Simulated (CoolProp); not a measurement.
The fluid at 433.9 K and 1.01 MPa flows at 0.08 m/s in a round tube of 100 mm bore and 1.5 µm roughness, fully developed (64/Re and Nu = 3.66 if laminar; Colebrook and Gnielinski if turbulent). The same conditions are run with several fluids, on thermodynamics alone (safety and materials aside).

Model: reference Helmholtz-energy equation of state of each fluid (C3F8 (R218): Lemmon 2006; R410A: Lemmon 2003; R22: Kamei 1995; CHF3 (R23): Penoncello 2003; R142b: Lemmon 2006), in CoolProp. Blends and air are pseudo-pure fits.

```json
[
 {"fluid": "C3F8 (R218)", "Reynolds number": "24300", "Darcy friction factor": "0.0247", "pressure drop (Pa/m)": "0.0441", "heat-transfer coefficient (W/(m² K))": "15.1", "mass flow (kg/h)": "126"},
 {"fluid": "R410A", "Reynolds number": "?", "Darcy friction factor": "0.0319", "pressure drop (Pa/m)": "0.0214", "heat-transfer coefficient (W/(m² K))": "?", "mass flow (kg/h)": "47.5"},
 {"fluid": "R22", "Reynolds number": "?", "Darcy friction factor": "0.0308", "pressure drop (Pa/m)": "?", "heat-transfer coefficient (W/(m² K))": "6.71", "mass flow (kg/h)": "57.1"},
 {"fluid": "CHF3 (R23)", "Reynolds number": "7620", "Darcy friction factor": "0.0332", "pressure drop (Pa/m)": "?", "heat-transfer coefficient (W/(m² K))": "5.73", "mass flow (kg/h)": "45.2"},
 {"fluid": "R142b", "Reynolds number": "15900", "Darcy friction factor": "?", "pressure drop (Pa/m)": "0.0267", "heat-transfer coefficient (W/(m² K))": "9.83", "mass flow (kg/h)": "?"}
]
```

Problem. Fill in the missing entries.

Solution. 
- R410A, Reynolds number: 8900
- R410A, heat-transfer coefficient (W/(m² K)): 6.89
- R22, Reynolds number: 10100
- R22, pressure drop (Pa/m): 0.0249
- CHF3 (R23), pressure drop (Pa/m): 0.0213
- R142b, Darcy friction factor: 0.0274
- R142b, mass flow (kg/h): 68.8

Transport values come from each fluid's own correlations; those of C3F8 (R218), R22, R142b are estimates that may be off by 10 % or more.
